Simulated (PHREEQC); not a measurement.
Solution (25 °C): 0.03 mol HF, 0.00092 mol FeCl3 and 0.00038 mol MnSO4 per kg of water. Closed to the air; pH follows from the charge balance.

All values are PHREEQC results (ion-association model, wateq4f.dat), not measurements.

Q: Give the saturation index SI = log(IAP/K) of Goethite (FeOOH), Hematite (Fe2O3), before anything precipitates. Which could form?

A: Goethite -1.61; Hematite -1.21. All of them are undersaturated. (pH 2.28.)

wateq4f.dat counts part of the HF as a dimer, H2F2, which phreeqc.dat doesn't know; its constant is uncertain. Fluoro complexes past AlF4- and FeF3 are missing from the database.
